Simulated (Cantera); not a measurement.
Feed: 1 mol SiC, 2.9 mol CO2, 5.1 mol N2, at 1.00 bar.

These are equilibrium values from Cantera (NASA tables, ideal gas, pure condensed phases), not measurements of a reactor. Candidate condensed phases: C, Si, SiC, SiO2, Si2N2O, Si3N4; 34 gas species. The tables hold silica as quartz up to 1696 K and as liquid above; real silica turns to tridymite and cristobalite and melts near 1996 K. Equilibrium is a limit: real reactors are often held back by kinetics, nucleation or transport.

At 2073 K, list the 4 most abundant gas species with their mole fractions, and the condensed phases.

N2 0.560, CO 0.426, SiO 0.0125, CO2 0.00152. Condensed: SiO2(l).
